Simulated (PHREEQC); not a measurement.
# Ultrapure water in contact with air or piping (model solution)

A made-up water analysis in mg/L, 35 °C, pH 6.08, pe 9.6: Na 0.0433; K 0.00905; Ca 0.0279; Mg 0.00291; Cl 0.00938; S(6) as SO4 0.103; Alkalinity as HCO3 0.0878; Si as SiO2 0.00391; Pb 0.0177; Sr 0.00331; Ba 0.0139.

Cl is adjusted to close the charge balance.
Valence states are taken as typed.

All values are PHREEQC results (ion-association model, phreeqc.dat), not measurements.

Problem. Give the saturation index SI = log(IAP/K) of SiO2(a) (SiO2), Anglesite (PbSO4), Pb(OH)2 (Pb(OH)2), Barite (BaSO4), before anything precipitates. Which could form?

Solution. SiO2(a) -4.55; Anglesite -5.32; Pb(OH)2 -2.74; Barite -3.22. All of them are undersaturated. (pH 6.08.)
